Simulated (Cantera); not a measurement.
Adiabatic ignition

An adiabatic, constant-pressure homogeneous reactor starts with C₂H₄ : O₂ : N₂ = 1 : 6.82 : 25.6 (molar parts), at 1325 K and 100000 Pa.

Cantera simulation using GRI-Mech 3.0 (53 species, 325 reactions); the numbers are that mechanism's predictions, not measurements. GRI-Mech 3.0 was tuned for natural gas; its chemistry of ethylene as a main component is partial and can be far from experiment.

```
t (s)     T (K)  x C₂H₄   x O₂     x CH₄    x C₂H₂      x NO     x CO₂
--------  -----  ------  -----  --------  --------  --------  --------
8.00e-6    1325  0.0299  0.204  1.25e-12   7.62e-8    <1e-12    <1e-12
1.80e-5    1325  0.0299  0.204  2.54e-11   1.71e-7    <1e-12    <1e-12
4.04e-5    1325  0.0299  0.204   2.18e-9   3.95e-7    <1e-12  3.93e-12
9.09e-5    1376  0.0240  0.196  0.000107  0.000221  6.78e-10  0.000284
0.000204   2053  <1e-12  0.111    <1e-12    <1e-12   2.20e-5    0.0445
0.000460   2218  <1e-12  0.112    <1e-12    <1e-12   8.85e-5    0.0521
0.00103    2293  <1e-12  0.113    <1e-12    <1e-12  0.000204    0.0563
0.00232    2312  <1e-12  0.113    <1e-12    <1e-12  0.000380    0.0574
0.00522    2312  <1e-12  0.113    <1e-12    <1e-12  0.000736    0.0575
0.0117     2311  <1e-12  0.112    <1e-12    <1e-12   0.00150    0.0575
0.0264     2308  <1e-12  0.112    <1e-12    <1e-12   0.00306    0.0575
0.0594     2303  <1e-12  0.110    <1e-12    <1e-12   0.00577    0.0576
0.133      2297  <1e-12  0.109    <1e-12    <1e-12   0.00899    0.0576
0.300      2294  <1e-12  0.108    <1e-12    <1e-12    0.0107    0.0577
```
x: mole fraction; the columns are a selection and need not sum to one.

| Quantity | Result |
|---|---|
| time of steepest temperature rise | 0.110 ms |
| temperature at 0.300 s | 2294 K |
| equilibrium temperature | 2293 K |
| x(C₂H₄) at 0.300 s | <1e-12 (gas-phase equilibrium <1e-12) |
| x(O₂) at 0.300 s | 0.108 (gas-phase equilibrium 0.108) |
| x(CH₄) at 0.300 s | <1e-12 (gas-phase equilibrium <1e-12) |
